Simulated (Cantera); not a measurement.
Standard-state values (1 bar) from the NASA 1993 polynomials, evaluated with Cantera. Values are per mole of reaction as written; species without (g) are pure solids or liquids, kept so even where they would boil at 1 bar. VN, VO: taken at fixed stoichiometry.

5 NO2(g) + 3 VN ⇌ 4 N2O(g) + 3 VO2(g)

```csv
T (K),ΔH° (kJ),ΔS° (J/K),ΔG° (kJ),log10 K
300,[?],[?],[?],[?]
423,106.9,357.5,-44.3,5.47
473,105.9,355.3,-62.1,6.86
523,104.8,353.0,-79.8,7.97
573,103.6,350.8,-97.4,8.88
623,102.3,348.6,-114.9,9.63
673,100.9,346.4,-132.3,10.27
723,99.4,344.3,-149.5,10.80
773,97.8,342.2,-166.7,11.26
823,[?],[?],[?],[?]
873,94.6,338.2,-200.7,12.01
923,92.8,336.3,-217.6,12.31
```

### Question
Fill in the missing entries.

### Answer

- 300, ΔH° (kJ): 109.0
- 300, ΔS° (J/K): 363.1
- 300, ΔG° (kJ): 0.0
- 300, log10 K: -0.01
- 823, ΔH° (kJ): 96.2
- 823, ΔS° (J/K): 340.2
- 823, ΔG° (kJ): -183.8
- 823, log10 K: 11.66
